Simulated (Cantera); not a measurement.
An adiabatic, constant-pressure homogeneous reactor starts with C₃H₈ : O₂ : N₂ = 1 : 3.57 : 13.4 (molar parts), equivalence ratio 1.4, at 1398 K and 0.270 bar.

Computed with Cantera and GRI-Mech 3.0 (53 species, 325 reactions). GRI-Mech 3.0 was tuned for natural gas; its chemistry of propane as a main component is partial and can be far from experiment.

One state of this run: T (K) = 2645; x C₃H₈ = <1e-12; x O₂ = 0.00378; x H = 0.0193; x CH₂O = 5.12e-10; x CH₃ = <1e-12; x HCN = 3.57e-9; x H₂O₂ = 3.89e-8. x: mole fraction; the columns are a selection and need not sum to one.

Task: Which value of t (s) does it belong to?
(A) 0.0825
(B) 5.79e-6
(C) 4.85e-5
(D) 0.000140

Result: A, 0.0825
